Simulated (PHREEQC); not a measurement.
# Copper plating or etch bath (model solution)

Solution (25 °C): 0.017 mol Cu(NO3)2, 0.00046 mol HNO3 and 0.022 mol FeCl3 per kg of water. Closed to the air; pH follows from the charge balance.

All values are PHREEQC results (ion-association model, wateq4f.dat), not measurements.

Problem. Give the saturation index SI = log(IAP/K) of Tenorite (CuO), Goethite (FeOOH), Hematite (Fe2O3), Fe(OH)3(a) (Fe(OH)3), before anything precipitates. Which could form?

Solution. Tenorite -5.63; Goethite +4.43; Hematite +10.87; Fe(OH)3(a) -1.46. Supersaturated: Goethite, Hematite. (pH 2.12.)

A positive SI says that a solid can form, not how fast.
